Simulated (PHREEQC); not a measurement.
Metal-bearing waste water: speciation

Make-up at 25 °C: 0.345 mol CdCl2, 6.5e-05 mol NiCl2, 0.00068 mol NaHCO3 and 0.00051 mol NaCl per kg of water. Closed to the air; pH follows from the charge balance.

Model: ion-association model, wateq4f.dat, run in PHREEQC.

Task: Give the saturation index SI = log(IAP/K) of Halite (NaCl), CdOHCl (CdOHCl), Cd(OH)2 (Cd(OH)2), Ni(OH)2 (Ni(OH)2), before anything precipitates. Which could form?

Result: Halite -5.42; CdOHCl +0.16; Cd(OH)2 -2.71; Ni(OH)2 -2.66. Supersaturated: CdOHCl. (pH 6.50.)
